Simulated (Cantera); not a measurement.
Cantera with NASA thermochemical tables; ideal gases at 1 bar, condensed phases pure. Values are per mole of reaction as written; species without (g) are pure solids or liquids, kept so even where they would boil at 1 bar.

Between 423 and 548 K, where is each reaction favourable under standard conditions?
- 2 CrN + 2 O(g) ⇌ NO2(g) + Cr2N
- 8 CrO3(g) + 4 NH3(g) ⇌ 6 H2O(g) + 4 Cr2N + 9 O2(g)


- 2 CrN + 2 O(g) ⇌ NO2(g) + Cr2N: ΔG° is -316 kJ at 423 K and -302 kJ at 548 K; it stays negative (K > 1). ΔH° is -362 kJ and ΔS° -109 J/K at 548 K.
- 8 CrO3(g) + 4 NH3(g) ⇌ 6 H2O(g) + 4 Cr2N + 9 O2(g): ΔG° is 428 kJ at 423 K and 379 kJ at 548 K; it stays positive (K < 1). ΔH° is 599 kJ and ΔS° 401 J/K at 548 K.
